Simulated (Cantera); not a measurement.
Cantera with NASA thermochemical tables; ideal gases at 1 bar, condensed phases pure. Values are per mole of reaction as written; species without (g) are pure solids or liquids, kept so even where they would boil at 1 bar. VN, VO: taken at fixed stoichiometry.

### Question
Between 300 and 923 K, where is each reaction favourable under standard conditions?
- 3 VO + NO2(g) ⇌ V2O5 + VN

### Answer
- 3 VO + NO2(g) ⇌ V2O5 + VN: ΔG° is -450 kJ at 300 K and -334 kJ at 923 K; it stays negative (K > 1). ΔH° is -503 kJ and ΔS° -183 J/K at 923 K.
